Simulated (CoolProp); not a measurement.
A single-stage vapour-compression cycle with the fluid: evaporating at 216.15 K (dew point), condensing at 283.15 K (bubble point), superheat 5 K, subcooling 8 K, compressor efficiency 0.7, no pressure losses. The same conditions are run with several fluids, on thermodynamics alone (safety and materials aside).

Model: reference Helmholtz-energy equation of state of each fluid (R507A: Lemmon 2003; nitrous oxide: Lemmon 2006; propylene: Lemmon 2013; propane: Lemmon 2009; R1234yf: Lemmon 2022; R1123: Akasaka 2020), in CoolProp. Blends and air are pseudo-pure fits.

```tsv
fluid	cooling COP	pressure ratio	discharge temperature (K)	refrigerating effect (kJ/kg)	volumetric capacity (kJ/m³)
R507A	1.71	…	325.5	131	436
nitrous oxide	…	8.20	401.2	226	2850
propylene	1.79	12.0	349.3	320	…
propane	1.80	12.8	337.2	310	379
R1234yf	…	…	315.1	…	200
R1123	1.69	11.5	340.1	…	…
```

Q: Some entries are withheld; supply them.

A: 
- R507A, pressure ratio: 14.1
- nitrous oxide, cooling COP: 1.54
- propylene, volumetric capacity (kJ/m³): 486
- R1234yf, cooling COP: 1.74
- R1234yf, pressure ratio: 17.4
- R1234yf, refrigerating effect (kJ/kg): 126
- R1123, refrigerating effect (kJ/kg): 145
- R1123, volumetric capacity (kJ/m³): 845
